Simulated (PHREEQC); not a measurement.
Part of a PHREEQC output (ion-association model, phreeqc.dat) (species under 1e-09 mol/kgw left out):

```
Initial solution 1.

-----------------------------Solution composition------------------------------

	Elements           Molality       Moles

	F                 1.730e-01   1.730e-01
	N(-3)             1.100e-02   1.100e-02
	S(6)              1.100e-02   1.100e-02
	Si                5.500e-03   5.500e-03

----------------------------Description of solution----------------------------

                                       pH  =   1.686      Charge balance
                                       pe  =   4.000
    Specific Conductance (µS/cm,  25°C)  = 9160
                        Density (g/cm³)  =   0.99947
                               Volume (L)  =   1.00539
                        Activity of water  =   0.997
                 Ionic strength (mol/kgw)  =   4.518e-02
                       Mass of water (kg)  =   1.000e+00
                 Total alkalinity (eq/kg)  =  -1.840e-01
                       Temperature (°C)  =  25.00
                  Electrical balance (eq)  =  -5.682e-12
 Percent error, 100*(Cat-|An|)/(Cat+|An|)  =  -0.00
                               Iterations  =  35
                                  Total H  = 1.112184e+02
                                  Total O  = 5.555022e+01

----------------------------Distribution of species----------------------------

                                               Log       Log       Log    mole V
   Species          Molality    Activity  Molality  Activity     Gamma  cm³/mol

   H+              2.404e-02   2.062e-02    -1.619    -1.686    -0.067      0.00
   H2O             5.551e+01   9.968e-01     1.744    -0.001     0.000     18.07
F             1.730e-01
   HF              1.297e-01   1.310e-01    -0.887    -0.883     0.005     12.50
   SiF6-2          5.500e-03   2.624e-03    -2.260    -2.581    -0.321     43.25
   F-              5.178e-03   4.237e-03    -2.286    -2.373    -0.087     -1.14
   HF2-            2.576e-03   2.130e-03    -2.589    -2.672    -0.082     22.23
N(-3)         1.100e-02
   NH4+            1.068e-02   8.637e-03    -1.971    -2.064    -0.092     18.11
   NH4SO4-         3.174e-04   2.624e-04    -3.498    -3.581    -0.082     37.89
S(6)          1.100e-02
   HSO4-           5.718e-03   4.729e-03    -2.243    -2.325    -0.082     40.44
   SO4-2           4.965e-03   2.359e-03    -2.304    -2.627    -0.323     15.20
   NH4SO4-         3.174e-04   2.624e-04    -3.498    -3.581    -0.082     37.89
Si            5.500e-03
   SiF6-2          5.500e-03   2.624e-03    -2.260    -2.581    -0.321     43.25

------------------------------Saturation indices-------------------------------

  Phase               SI** log IAP   log K(298 K,   1 atm)

  Chalcedony       -8.23    -11.78   -3.55  SiO2
  H2(g)           -11.42    -14.52   -3.10  H2
  H2O(g)           -1.50     -0.00    1.50  H2O
  NH3(g)          -11.42     -9.62    1.80  NH3
  O2(g)           -60.45    -63.34   -2.89  O2
  Quartz           -7.80    -11.78   -3.98  SiO2
  SiO2(a)          -9.07    -11.78   -2.71  SiO2

**For a gas, SI = log10(fugacity). Fugacity = pressure * phi / 1 atm.
  For ideal gases, phi = 1.
```

What share of the S does its main species hold, and what mean charge does dissolved S carry?

HSO4- holds 52 % of the S; over all its species the charge per S is -1.45.

No solid was allowed to form. SiF6-2 is the database's only silicon fluoride. Rows of some solids may be left out of the saturation table. The pe isn't typed and stays at its default of 4, so the indices of metals, sulfur and redox gases mean little. The printed conductance leaves out ions that have no diffusion coefficient in the database.
